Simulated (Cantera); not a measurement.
Cantera with NASA thermochemical tables; ideal gases at 1 bar, condensed phases pure. Values are per mole of reaction as written; species without (g) are pure solids or liquids, kept so even where they would boil at 1 bar.

2 F(g) + 2 CuO + H2(g) → Cu(OH)2 + CuF2(g)

| T (K) | ΔH° (kJ) | ΔS° (J/K) | ΔG° (kJ) | log10 K |
|---|---|---|---|---|
| 825 | -570.7 | -172.0 | -428.9 | 27.15 |
| 875 | -571.1 | -172.4 | -420.3 | 25.09 |
| 925 | … | … | … | … |
| 975 | -571.8 | -173.1 | -403.0 | 21.59 |
| 1025 | -572.1 | -173.5 | -394.3 | 20.10 |
| 1075 | -572.5 | -173.8 | -385.7 | 18.74 |
| 1125 | -572.9 | -174.2 | -377.0 | 17.50 |
| 1175 | -573.3 | -174.5 | -368.2 | 16.37 |
| 1225 | … | … | … | … |

Question: What belongs in the gaps?

Answer: 
- 925, ΔH° (kJ): -571.5
- 925, ΔS° (J/K): -172.8
- 925, ΔG° (kJ): -411.6
- 925, log10 K: 23.25
- 1225, ΔH° (kJ): -573.7
- 1225, ΔS° (J/K): -174.9
- 1225, ΔG° (kJ): -359.5
- 1225, log10 K: 15.33
